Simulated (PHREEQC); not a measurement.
Part of a PHREEQC output (ion-association model, phreeqc.dat) (species under 1e-09 mol/kgw left out):

```
Initial solution 1.

-----------------------------Solution composition------------------------------

	Elements           Molality       Moles

	Br                2.600e-03   2.600e-03
	Fe(2)             6.600e-04   6.600e-04
	Li                2.600e-03   2.600e-03
	Mg                1.400e-04   1.400e-04
	S(6)              2.980e-02   2.980e-02

----------------------------Description of solution----------------------------

                                       pH  =   1.479      Charge balance
                                       pe  =   4.000
    Specific Conductance (µS/cm,  25°C)  = 14230
                        Density (g/cm³)  =   0.99924
                               Volume (L)  =   1.00395
                        Activity of water  =   0.999
                 Ionic strength (mol/kgw)  =   5.381e-02
                       Mass of water (kg)  =   1.000e+00
                 Total alkalinity (eq/kg)  =  -5.800e-02
                       Temperature (°C)  =  25.00
                  Electrical balance (eq)  =   2.422e-13
 Percent error, 100*(Cat-|An|)/(Cat+|An|)  =   0.00
                               Iterations  =   9
                                  Total H  = 1.110704e+02
                                  Total O  = 5.562542e+01

----------------------------Distribution of species----------------------------

                                               Log       Log       Log    mole V
   Species          Molality    Activity  Molality  Activity     Gamma  cm³/mol

   H+              3.905e-02   3.322e-02    -1.408    -1.479    -0.070      0.00
   H2O             5.551e+01   9.987e-01     1.744    -0.001     0.000     18.07
Br            2.600e-03
   Br-             2.600e-03   2.083e-03    -2.585    -2.681    -0.096     24.74
Fe(2)         6.600e-04
   Fe+2            4.385e-04   2.076e-04    -3.358    -3.683    -0.325    -21.62
   FeSO4           1.743e-04   1.765e-04    -3.759    -3.753     0.005     18.97
   FeHSO4+         4.718e-05   3.854e-05    -4.326    -4.414    -0.088     (0)
Li            2.600e-03
   Li+             2.546e-03   2.112e-03    -2.594    -2.675    -0.081     -1.22
   LiSO4-          5.368e-05   4.407e-05    -4.270    -4.356    -0.086     (0)
Mg            1.400e-04
   Mg+2            9.172e-05   4.362e-05    -4.038    -4.360    -0.323    -21.30
   MgSO4           4.828e-05   4.889e-05    -4.316    -4.311     0.005      5.84
S(6)          2.980e-02
   HSO4-           1.890e-02   1.544e-02    -1.724    -1.811    -0.088     40.46
   SO4-2           1.058e-02   4.780e-03    -1.976    -2.321    -0.345     15.27
   FeSO4           1.743e-04   1.765e-04    -3.759    -3.753     0.005     18.97
   LiSO4-          5.368e-05   4.407e-05    -4.270    -4.356    -0.086     (0)
   MgSO4           4.828e-05   4.889e-05    -4.316    -4.311     0.005      5.84
   FeHSO4+         4.718e-05   3.854e-05    -4.326    -4.414    -0.088     (0)

------------------------------Saturation indices-------------------------------

  Phase               SI** log IAP   log K(298 K,   1 atm)

  H2(g)           -11.01    -14.11   -3.10  H2
  H2O(g)           -1.50     -0.00    1.50  H2O
  Melanterite      -3.80     -6.01   -2.21  FeSO4:7H2O
  O2(g)           -61.27    -64.17   -2.89  O2

**For a gas, SI = log10(fugacity). Fugacity = pressure * phi / 1 atm.
  For ideal gases, phi = 1.
```

**Question.** What share of the Mg does its main species hold, and what mean charge does dissolved Mg carry?

**Answer.** Mg+2 holds 66 % of the Mg; over all its species the charge per Mg is 1.31.

No solid was allowed to form. Rows of some solids may be left out of the saturation table. The pe isn't typed and stays at its default of 4, so the indices of metals, sulfur and redox gases mean little.
